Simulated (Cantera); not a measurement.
**Gas-phase reforming**

An isothermal, constant-pressure homogeneous reactor starts with 93.4 % CH4, 4.18 % H2O, 2.42 % H2, at 1250 K and 4.70 bar.

Model: GRI-Mech 3.0 (53 species, 325 reactions), integrated in Cantera. GRI-Mech 3.0 stops at C3 and has no aromatics, soot or wall deposition, so with more carbon than oxygen in the feed, carbon stays in small species such as C2H2 where larger ones or solid carbon would form.

```csv
t (s),x CH4,x H2O,x H2,x CH2,x HCO,x CH2CO,x H2O2
1.00e-6,0.934,0.0418,0.0242,<1e-12,<1e-12,<1e-12,<1e-12
7.17e-6,0.934,0.0418,0.0242,<1e-12,<1e-12,<1e-12,<1e-12
5.14e-5,0.934,0.0418,0.0242,<1e-12,<1e-12,<1e-12,<1e-12
0.000368,0.934,0.0418,0.0242,<1e-12,<1e-12,<1e-12,<1e-12
0.00264,0.934,0.0418,0.0242,<1e-12,<1e-12,<1e-12,<1e-12
0.0189,0.934,0.0418,0.0242,<1e-12,<1e-12,<1e-12,<1e-12
0.136,0.933,0.0418,0.0246,<1e-12,<1e-12,3.29e-12,<1e-12
0.973,0.926,0.0417,0.0292,<1e-12,<1e-12,3.93e-9,<1e-12
6.97,0.875,0.0408,0.0653,<1e-12,<1e-12,1.40e-7,<1e-12
50.0,0.733,0.0384,0.163,2.63e-12,<1e-12,2.66e-7,<1e-12
```
x: mole fraction; the columns are a selection and need not sum to one.

Equilibrium at this temperature and pressure: CH4 0.715, H2O 1.72e-6, H2 0.210, CH2 1.85e-12, HCO 9.48e-11, CH2CO 2.14e-7, H2O2 <1e-12 (gas phase only).
